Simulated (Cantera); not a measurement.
An adiabatic, constant-pressure homogeneous reactor starts with C2H4 : O2 : N2 = 1 : 4.92 : 18.5 (molar parts), equivalence ratio 0.61, at 1673 K and 390 Torr. Integrator tolerance rtol = 1e-08.

Computed with Cantera and GRI-Mech 3.0 (53 species, 325 reactions). GRI-Mech 3.0 was tuned for natural gas; its chemistry of ethylene as a main component is partial and can be far from experiment.

### Question
What does this change do: initial temperature 1673 to 1000 K?

### Answer
```json
[
 {"quantity": "time of steepest temperature rise", "before": "40.0 µs", "after": "0.114 s"},
 {"quantity": "temperature at 4.00 s", "before": "2644 K", "after": "2311 K"},
 {"quantity": "equilibrium temperature", "before": "2644 K", "after": "2311 K"},
 {"quantity": "x(C2H4) at 4.00 s", "before": "<1e-12 (gas-phase equilibrium <1e-12)", "after": "<1e-12 (gas-phase equilibrium <1e-12)"},
 {"quantity": "x(O2) at 4.00 s", "before": "0.0730 (gas-phase equilibrium 0.0730)", "after": "0.0740 (gas-phase equilibrium 0.0740)"},
 {"quantity": "x(CH4) at 4.00 s", "before": "<1e-12 (gas-phase equilibrium <1e-12)", "after": "<1e-12 (gas-phase equilibrium <1e-12)"},
 {"quantity": "x(HCN) at 4.00 s", "before": "7.68e-11 (gas-phase equilibrium 7.68e-11)", "after": "1.56e-12 (gas-phase equilibrium 1.56e-12)"},
 {"quantity": "x(H) at 4.00 s", "before": "0.00400 (gas-phase equilibrium 0.00400)", "after": "0.000423 (gas-phase equilibrium 0.000423)"}
]
```

### Question
What does this change do: pressure from 390 Torr to 7500 Torr?

### Answer
| quantity | before | after |
|---|---|---|
| time of steepest temperature rise | 40.0 µs | 2.79 µs |
| temperature at 4.00 s | 2644 K | 2801 K |
| equilibrium temperature | 2644 K | 2801 K |
| x(C2H4) at 4.00 s | <1e-12 (gas-phase equilibrium <1e-12) | <1e-12 (gas-phase equilibrium <1e-12) |
| x(O2) at 4.00 s | 0.0730 (gas-phase equilibrium 0.0730) | 0.0694 (gas-phase equilibrium 0.0694) |
| x(CH4) at 4.00 s | <1e-12 (gas-phase equilibrium <1e-12) | <1e-12 (gas-phase equilibrium <1e-12) |
| x(HCN) at 4.00 s | 7.68e-11 (gas-phase equilibrium 7.68e-11) | 2.58e-10 (gas-phase equilibrium 2.58e-10) |
| x(H) at 4.00 s | 0.00400 (gas-phase equilibrium 0.00400) | 0.00115 (gas-phase equilibrium 0.00115) |
